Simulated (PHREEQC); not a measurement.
# Arsenic or selenium liquor

Make-up at 91 °C: 0.00067 mol/kgw H2SeO3, 0.0063 mol/kgw NaHCO3 and 4.8e-05 mol/kgw FeCl3. Closed to the air; pH follows from the charge balance.

Equilibrium calculation in PHREEQC: ion-association model, wateq4f.dat.

Give the saturation index SI = log(IAP/K) of Nahcolite (NaHCO3), Hematite (Fe2O3), Goethite (FeOOH), before anything precipitates. Which could form?

Nahcolite -4.50; Hematite +17.86; Goethite +7.80. Supersaturated: Hematite, Goethite. (pH 7.13.)

Constants without temperature data keep their 25 °C values here.

A positive SI says that a solid can form, not how fast.
